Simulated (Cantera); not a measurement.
Cantera with NASA thermochemical tables; ideal gases at 1 bar, condensed phases pure. Values are per mole of reaction as written; species without (g) are pure solids or liquids, kept so even where they would boil at 1 bar. VN, VO: taken at fixed stoichiometry.

Between 300 and 1250 K, where is each reaction favourable under standard conditions?
- V2O3 + VN ⇌ 3 VO + N(g)


- V2O3 + VN ⇌ 3 VO + N(g): ΔG° is 573 kJ at 300 K and 437 kJ at 1250 K; it stays positive (K < 1). ΔH° is 622 kJ and ΔS° 148 J/K at 1250 K.
